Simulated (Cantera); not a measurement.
A perfectly stirred reactor is fed with 5.99 % C2H4, 19.8 % O2, 74.3 % N2, equivalence ratio 0.91, at 10.0 bar; it is adiabatic with a 475 K inlet, and is followed from long to short residence time, starting on the burning branch (τ in s: 0.031, 0.015, 0.0073, 0.0035, 0.0017, 0.00084, 0.00041, 0.0002, 9.6e-05, 4.7e-05, 2.3e-05).

Model: GRI-Mech 3.0 (53 species, 325 reactions), integrated in Cantera. GRI-Mech 3.0 was tuned for natural gas; its chemistry of ethylene as a main component is partial and can be far from experiment.

One state of this run: T (K) = 2448; x C2H4 = 9.15e-7; x O2 = 0.0192; x NO = 0.00385; x CH2CO = 1.71e-7; x CO = 0.00762; x H2 = 0.00130. x: mole fraction; the columns are a selection and need not sum to one.

Q: Which value of τ (s) does it belong to?
A) 2.3e-5
B) 0.015
C) 0.00084
D) 0.031

A: B, 0.015
